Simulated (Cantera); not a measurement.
An isothermal, constant-pressure homogeneous reactor starts with CH4 : CO2 : H2 = 1 : 0.69 : 0.18 (molar parts), at 2123 K and 0.132 atm.

Detailed kinetics in Cantera: GRI-Mech 3.0 (53 species, 325 reactions).

x: mole fraction; the columns are a selection and need not sum to one.

```csv
t (s),x CH4,x CO2,x H2,x H2O2,x H,x CH2O,x HCO
0.000400,0.115,0.214,0.419,9.22e-12,[?],0.000112,6.05e-6
0.000812,0.0511,0.141,0.436,2.07e-11,[?],5.05e-5,2.82e-6
0.00165,0.0191,0.0661,0.414,4.48e-11,[?],2.33e-5,1.38e-6
0.00335,0.00944,0.0247,0.411,5.83e-11,[?],1.29e-5,8.92e-7
0.00681,0.00749,0.0159,0.447,3.37e-11,[?],7.12e-6,5.98e-7
0.0138,0.00561,0.0101,0.490,1.32e-11,[?],3.07e-6,3.47e-7
0.0281,0.00359,0.00497,0.527,3.29e-12,[?],9.35e-7,1.83e-7
0.0570,0.00186,0.00155,0.551,<1e-12,0.00668,1.67e-7,1.15e-7
0.116,0.000679,0.000195,0.561,<1e-12,0.00722,1.94e-8,1.03e-7
0.235,0.000159,3.44e-6,0.563,<1e-12,0.00741,1.17e-8,1.04e-7
0.478,9.00e-5,4.40e-8,0.563,<1e-12,0.00743,1.17e-8,1.04e-7
0.970,8.94e-5,4.24e-8,0.563,<1e-12,0.00743,1.17e-8,1.04e-7
1.97,8.94e-5,4.24e-8,0.563,<1e-12,0.00743,1.17e-8,1.04e-7
4.00,8.94e-5,4.24e-8,0.563,<1e-12,0.00743,1.17e-8,1.04e-7
```

Task: Some entries are withheld; supply them.

Result: 
- 0.000400, x H: 0.00278
- 0.000812, x H: 0.00321
- 0.00165, x H: 0.00379
- 0.00335, x H: 0.00450
- 0.00681, x H: 0.00492
- 0.0138, x H: 0.00540
- 0.0281, x H: 0.00600
